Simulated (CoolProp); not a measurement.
R1234yf at 293.15 K and 0.245 MPa flows at 0.091 m/s in a round tube of 1 mm bore and 45 µm roughness, fully developed (64/Re and Nu = 3.66 if laminar; Colebrook and Gnielinski if turbulent). Each further row changes one setting.

Values from CoolProp's reference Helmholtz-energy equation of state, Lemmon 2022.

| case | Reynolds number | Darcy friction factor | pressure drop (Pa/m) | heat-transfer coefficient (W/(m² K)) | mass flow (kg/h) |
|---|---|---|---|---|---|
| as stated | 90.9 | ? | ? | 48.9 | ? |
| velocity 0.182 m/s | 182 | 0.352 | ? | 48.9 | ? |
| diameter 2 mm | 182 | 0.352 | ? | 24.5 | ? |

**Question.** Some entries are withheld; supply them.

**Answer.** 
- as stated, Darcy friction factor: 0.704
- as stated, pressure drop (Pa/m): 35.5
- as stated, mass flow (kg/h): 0.00313
- velocity 0.182 m/s, pressure drop (Pa/m): 71.0
- velocity 0.182 m/s, mass flow (kg/h): 0.00626
- diameter 2 mm, pressure drop (Pa/m): 8.87
- diameter 2 mm, mass flow (kg/h): 0.0125

Viscosity comes from a separate model (Bell 2016), an estimate that may be off by 10 % or more. Thermal conductivity comes from a separate model (Perkins 2011).
